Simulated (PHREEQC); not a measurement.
Synthetic water in mmol/kgw, 25 °C, pH 6.41: Na 396; K 7.83; Ca 40.2; Mg 28.2; Cl 364; S(6) 81.1; Alkalinity (meq/kgw) 0.00133; Ba 0.02.

Valence states are taken as typed.

Equilibrium calculation in PHREEQC: Pitzer model, pitzer.dat.

Each row changes one thing in this solution. No solid was allowed to form.

```csv
case,HCO3- (mol/kgw),CO2 (mol/kgw),HSO4- (mol/kgw),MgOH+ (mol/kgw),CO3-2 (mol/kgw),MgCO3 (mol/kgw),SI of Gypsum (CaSO4:2H2O),SI of Mirabilite (Na2SO4:10H2O)
as made,2.22e-6,1.11e-6,4.35e-7,2.86e-8,1.79e-9,8.35e-10,+0.33,-2.07
pH from 6.41 to 5.5 at the same alkalinity,9.22e-6,3.77e-5,3.54e-6,3.52e-9,9.14e-10,4.27e-10,+0.33,-2.07
Na from 396 to 1190 mmol/kgw,2.09e-6,7.70e-7,3.43e-7,2.16e-8,1.56e-9,4.76e-10,+0.08,-1.28
temperature from 25 to 30 °C at the same typed pH,2.25e-6,1.06e-6,5.00e-7,4.33e-8,2.00e-9,9.70e-10,+0.32,-2.28
Na from 396 to 792 mmol/kgw,2.15e-6,9.31e-7,3.85e-7,2.42e-8,1.67e-9,6.12e-10,+0.19,-1.56
```

Some of these states are supersaturated (in Barite, Gypsum, for instance).
